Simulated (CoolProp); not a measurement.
The fluid at 374.83 K and 25.9 MPa is compressed adiabatically to 66.6 MPa with isentropic efficiency 1. The same conditions are run with several fluids, on thermodynamics alone (safety and materials aside).

Model: reference Helmholtz-energy equation of state of each fluid (hydrogen chloride: Thol 2018; CHF3 (R23): Penoncello 2003; CH2F2 (R32): Tillner-Roth 1997; CH3F (R41): Lemmon 2006), in CoolProp.

Task: Rank hydrogen chloride, CHF3 (R23), CH2F2 (R32), CH3F (R41) by work (kJ/kg), highest first.

Result: CH3F (R41) (71.7), hydrogen chloride (57.3), CH2F2 (R32) (45.7), CHF3 (R23) (43.8)

| fluid | final temperature (K) | final density (kg/m³) |
|---|---|---|
| hydrogen chloride | 428.2 | 766 |
| CHF3 (R23) | 414.0 | 1020 |
| CH2F2 (R32) | 403.6 | 941 |
| CH3F (R41) | 416.9 | 615 |
